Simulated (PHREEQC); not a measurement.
0.053 g of hydrous ferric oxide (600 m²/g; 0.2 weak and 0.005 strong sites per Fe, Dzombak-Morel constants, diffuse double layer) in 1 kg of water with 0.1 mol/kgw of an inert sodium salt and 0.00013 mol MnCl2 and 2.1e-06 mol CaCl2, at 25 °C; the pH is set by adding NaOH or the inert anion's acid. The system is closed to oxygen. No CO2 enters from the air. Precipitation was switched off in this run.

Base run: PHREEQC, ion-association model, wateq4f.dat. Each further column changes one thing. The table gives Mn sorbed (%).

```
pH   base  no electrostatic term (-no_edl)  background salt from 0.1 to 0.01 mol/kgw  oxide from 0.053 to 0.27 g/kgw  0.00058 mol/kgw NaAsO2 added
---  ----  -------------------------------  ----------------------------------------  ------------------------------  ----------------------------
4     0.0                              0.0                                       0.0                             0.0                           0.0
4.5   0.0                              0.0                                       0.0                             0.0                           0.0
5     0.0                              0.0                                       0.0                             0.1                           0.0
6     0.6                              1.2                                       0.6                             [?]                           1.1
6.5   1.8                              [?]                                       [?]                             9.0                           [?]
7     3.4                              6.8                                       3.7                            16.6                           2.3
7.5   9.2                             20.6                                      10.5                             [?]                           [?]
8    21.9                             41.1                                      23.7                            72.5                           3.0
9    43.3                             67.2                                      43.1                            99.0                           9.0
9.5  47.1                             71.2                                      46.2                            99.8                          22.8
10   48.4                              [?]                                      47.3                           100.0                          41.2
```

Fill in the missing entries.


- 6, oxide from 0.053 to 0.27 g/kgw: 3.1
- 6.5, no electrostatic term (-no_edl): 2.7
- 6.5, background salt from 0.1 to 0.01 mol/kgw: 1.9
- 6.5, 0.00058 mol/kgw NaAsO2 added: 2.0
- 7.5, oxide from 0.053 to 0.27 g/kgw: 38.0
- 7.5, 0.00058 mol/kgw NaAsO2 added: 2.5
- 10, no electrostatic term (-no_edl): 72.0

In at least one series the solution becomes supersaturated in solids that the run did not let form, among them Pyrochroite.
